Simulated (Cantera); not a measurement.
Input (Python, Cantera) and output of one run.

```python
import numpy as np
import cantera as ct

gas_names = """
    O H2 NH3 CrO3
""".split()
cond_names = """
    CrN(s)
""".split()


# ... load() reads the species with a 1 bar reference pressure and builds the phases ...
species = {s.name: s for s in load("nasa_gas.yaml", gas_names) + load("nasa_condensed.yaml", cond_names)}
# Each term lists the table entries of one substance; the one whose range holds T is used.
reactions = {
    '6 O(g) + 2 CrN + 3 H2(g) = 2 NH3(g) + 2 CrO3(g)':
        [(-6, ['O']), (-2, ['CrN(s)']), (-3, ['H2']), (2, ['NH3']), (2, ['CrO3'])],
}


def pick(names, T):
    return next(species[n] for n in names if species[n].thermo.min_temp <= T <= species[n].thermo.max_temp)


results = []
for label, terms in reactions.items():
    print(label)
    print("     T/K   dH/kJ  dS/(J/K)   dG/kJ   log10 K")
    for T in [1075, 1275, 1475, 1675, 1875]:
        used = [(nu, pick(names, T)) for nu, names in terms]
        dH = sum(nu * s.thermo.h(T) for nu, s in used) / 1e6
        dS = sum(nu * s.thermo.s(T) for nu, s in used) / 1e3
        dG = dH - T * dS / 1e3
        logK = -dG * 1e6 / (ct.gas_constant * T * np.log(10))
        results.append((label, T, dH, dS, dG, logK, [s.name for _, s in used]))
        print(f"{T:8g} {dH:8.1f} {dS:8.1f} {dG:8.1f} {logK:8.2f}")
```

It prints:

```
6 O(g) + 2 CrN + 3 H2(g) = 2 NH3(g) + 2 CrO3(g)
     T/K   dH/kJ  dS/(J/K)   dG/kJ   log10 K
    1075  -1998.5   -626.1  -1325.4    64.40
    1275  -2007.9   -634.2  -1199.3    49.13
    1475  -2016.5   -640.4  -1071.9    37.96
    1675  -2024.6   -645.6   -943.2    29.41
    1875  -2032.4   -650.0   -813.7    22.67
```

Source: NASA polynomial tables (part measured, part estimated), evaluated in Cantera. Condensed species are held in their standard states even where they would react or evaporate.
